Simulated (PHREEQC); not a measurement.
PHREEQC input (ion-association model, wateq4f.dat):

```
SOLUTION 1
  temp 25
  units mol/kgw
  pH 7 charge
  Cl 0.288
  Mg 0.034
  S(6) 0.00061
  Na 0.00122
  K 0.22
END
```

Output (species under 1e-08 mol/kgw left out):

```
Initial solution 1.

-----------------------------Solution composition------------------------------

	Elements           Molality       Moles

	Cl                2.880e-01   2.880e-01
	K                 2.200e-01   2.200e-01
	Mg                3.400e-02   3.400e-02
	Na                1.220e-03   1.220e-03
	S(6)              6.100e-04   6.100e-04

----------------------------Description of solution----------------------------

                                       pH  =   6.646      Charge balance
                                       pe  =   4.000
                        Activity of water  =   0.991
                 Ionic strength (mol/kgw)  =   3.229e-01
                       Mass of water (kg)  =   1.000e+00
                 Total alkalinity (eq/kg)  =   3.729e-17
                       Temperature (°C)  =  25.00
                  Electrical balance (eq)  =  -6.570e-17
 Percent error, 100*(Cat-|An|)/(Cat+|An|)  =  -0.00
                               Iterations  =   5
                                  Total H  = 1.110124e+02
                                  Total O  = 5.550866e+01

----------------------------Distribution of species----------------------------

                                               Log       Log       Log    mole V
   Species          Molality    Activity  Molality  Activity     Gamma  cm³/mol

   H+              2.897e-07   2.258e-07    -6.538    -6.646    -0.108      0.00
   OH-             6.575e-08   4.392e-08    -7.182    -7.357    -0.175     (0)
   H2O             5.551e+01   9.908e-01     1.744    -0.004     0.000     18.07
Cl            2.880e-01
   Cl-             2.880e-01   1.945e-01    -0.541    -0.711    -0.170     (0)
K             2.200e-01
   K+              2.199e-01   1.485e-01    -0.658    -0.828    -0.170     (0)
   KSO4-           1.131e-04   8.112e-05    -3.947    -4.091    -0.144     (0)
Mg            3.400e-02
   Mg+2            3.382e-02   1.051e-02    -1.471    -1.978    -0.507     (0)
   MgSO4           1.779e-04   1.916e-04    -3.750    -3.718     0.032     (0)
   MgOH+           2.264e-07   1.675e-07    -6.645    -6.776    -0.131     (0)
Na            1.220e-03
   Na+             1.220e-03   8.800e-04    -2.914    -3.056    -0.142     (0)
   NaSO4-          4.780e-07   3.429e-07    -6.321    -6.465    -0.144     (0)
S(6)          6.100e-04
   SO4-2           3.185e-04   7.774e-05    -3.497    -4.109    -0.613     (0)
   MgSO4           1.779e-04   1.916e-04    -3.750    -3.718     0.032     (0)
   KSO4-           1.131e-04   8.112e-05    -3.947    -4.091    -0.144     (0)
   NaSO4-          4.780e-07   3.429e-07    -6.321    -6.465    -0.144     (0)

------------------------------Saturation indices-------------------------------

  Phase               SI** log IAP   log K(298 K,   1 atm)

  Brucite          -5.53     11.31   16.84  Mg(OH)2
  Epsomite         -3.98     -6.12   -2.14  MgSO4:7H2O
  H2(g)           -21.29    -24.44   -3.15  H2
  H2O(g)           -1.51     -0.00    1.51  H2O
  Halite           -5.35     -3.77    1.58  NaCl
  Mirabilite       -9.15    -10.26   -1.11  Na2SO4:10H2O
  O2(g)           -40.61    -43.50   -2.89  O2
  Thenardite      -10.04    -10.22   -0.18  Na2SO4

**For a gas, SI = log10(fugacity). Fugacity = pressure * phi / 1 atm.
  For ideal gases, phi = 1.
```

No solid was allowed to form. Rows of some solids may be left out of the saturation table. The pe isn't typed and stays at its default of 4, so the indices of metals, sulfur and redox gases mean little.
